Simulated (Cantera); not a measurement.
Feed: 1 mol SiCl₄, 0.076 mol O₂, a varied amount of H₂, held at 34.5 Torr.

Cantera equilibrium calculation (NASA polynomials, part measured and part estimated; ideal gas, pure solids and liquids). Candidate condensed phases: H₂O, Si, SiO₂; 30 gas species. The tables' values for SiCl₃ are old estimates. The tables hold silica as quartz up to 1696 K and as liquid above; real silica turns to tridymite and cristobalite and melts near 1996 K. The numbers say what is thermodynamically allowed, not how fast it happens.

Stable condensed phases, one row left out:

```
T in °C \ n(H₂) in mol
         0.41    1  1.6  2.2  2.8  3.4  3.9  4.5  5.1  5.7  6.3
   1477     A    A    B    B    B    B    B    B    B    B    B
   1277     A    A    A    A    A    A    A    A    A    A    A
   1177     A    A    A    A    A    A    A    A    A    A    A
   1077     A    A    A    A    A    A    A    A    A    A    A
    977     A    A    A    A    A    A    A    A    A    A    A
    877     A    A    A    A    A    A    A    A    A    A    A
    777     A    A    A    A    A    A    A    A    A    A    A
    677     A    A    A    A    A    A    A    A    A    A    A
    577     A    A    A    A    A    A    A    A    A    A    A
    477     A    A    A    A    A    A    A    A    A    A    A
```

A: SiO₂; B: gas only.

Task: Give the row for 1377 °C.

Result: 0.41: SiO₂; 1: SiO₂; 1.6: SiO₂; 2.2: SiO₂; 2.8: gas only; 3.4: gas only; 3.9: gas only; 4.5: gas only; 5.1: gas only; 5.7: gas only; 6.3: gas only.
